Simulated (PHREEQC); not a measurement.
Acid rinse or clean

Solution (75 °C): 170 mmol/kgw H2SO4 and 0.4 mmol/kgw FeCl3. Closed to the air; pH follows from the charge balance.

Computed with PHREEQC (ion-association model, phreeqc.dat).

Problem. Give the saturation index SI = log(IAP/K) of Goethite (FeOOH), Hematite (Fe2O3), before anything precipitates. Which could form?

Solution. Goethite -0.70; Hematite +0.81. Supersaturated: Hematite. (pH 0.85.)

Away from 25 °C the constants follow the database's enthalpies or fits; those with neither stay at their 25 °C values.
